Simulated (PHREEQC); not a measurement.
Part of a PHREEQC output (ion-association model, wateq4f.dat) (species under 1e-09 mol/kgw left out):

```
Initial solution 1.

-----------------------------Solution composition------------------------------

	Elements           Molality       Moles

	Ba                8.200e-03   8.200e-03
	N(5)              7.800e-03   7.800e-03
	Zn                3.900e-03   3.900e-03

----------------------------Description of solution----------------------------

                                       pH  =  10.391      Charge balance
                                       pe  =   4.000
                        Activity of water  =   1.000
                 Ionic strength (mol/kgw)  =   2.517e-02
                       Mass of water (kg)  =   1.000e+00
                 Total alkalinity (eq/kg)  =   1.640e-02
                       Temperature (°C)  =  85.00
                  Electrical balance (eq)  =   8.419e-15
 Percent error, 100*(Cat-|An|)/(Cat+|An|)  =   0.00
                               Iterations  =   9
                                  Total H  = 1.110288e+02
                                  Total O  = 5.554602e+01

----------------------------Distribution of species----------------------------

                                               Log       Log       Log    mole V
   Species          Molality    Activity  Molality  Activity     Gamma  cm³/mol

   OH-             8.881e-03   7.435e-03    -2.052    -2.129    -0.077     (0)
   H2O             5.551e+01   9.995e-01     1.744    -0.000     0.000     18.60
Ba            8.200e-03
   Ba+2            8.196e-03   4.213e-03    -2.086    -2.375    -0.289     (0)
   BaOH+           4.141e-06   3.507e-06    -5.383    -5.455    -0.072     (0)
N(5)          7.800e-03
   NO3-            7.800e-03   6.503e-03    -2.108    -2.187    -0.079     (0)
Zn            3.900e-03
   Zn(OH)2         3.045e-03   3.062e-03    -2.516    -2.514     0.003     (0)
   ZnOH+           5.701e-04   4.799e-04    -3.244    -3.319    -0.075     (0)
   Zn(OH)3-        2.826e-04   2.379e-04    -3.549    -3.624    -0.075     (0)
   Zn(OH)4-2       1.844e-06   9.262e-07    -5.734    -6.033    -0.299     (0)
   Zn+2            7.633e-07   4.031e-07    -6.117    -6.395    -0.277     (0)

------------------------------Saturation indices-------------------------------

  Phase               SI** log IAP   log K(358 K,   1 atm)

  H2(g)           -28.78    -32.15   -3.37  H2
  H2O(g)           -0.22     -0.00    0.22  H2O
  O2(g)            -8.86    -11.97   -3.11  O2
  Zincite(c)        5.93     14.39    8.46  ZnO
  Zn(NO3)2:6H2O   -14.89    -10.77    4.12  Zn(NO3)2:6H2O
  Zn(OH)2-a         1.94     14.39   12.45  Zn(OH)2
  Zn(OH)2-b         2.64     14.39   11.75  Zn(OH)2
  Zn(OH)2-c         2.19     14.39   12.20  Zn(OH)2
  Zn(OH)2-e         2.89     14.39   11.50  Zn(OH)2
  Zn(OH)2-g         2.68     14.39   11.71  Zn(OH)2
  ZnMetal         -35.64    -14.39   21.24  Zn
  ZnO(a)            3.08     14.39   11.31  ZnO

**For a gas, SI = log10(fugacity). Fugacity = pressure * phi / 1 atm.
  For ideal gases, phi = 1.
```

**Question.** What share of the Zn does its main species hold, and what mean charge does dissolved Zn carry?

**Answer.** Zn(OH)2 holds 78 % of the Zn; over all its species the charge per Zn is 0.07.

Precipitation was switched off in this run. Examples of supersaturated solids here: Zincite(c) (slow to form). Others may be too. Constants without temperature data keep their 25 °C values here. Rows of some solids may be left out of the saturation table. The pe isn't typed and stays at its default of 4, so the indices of metals, sulfur and redox gases mean little. Solids whose constants lack an enthalpy keep their 25 °C log K in the table.
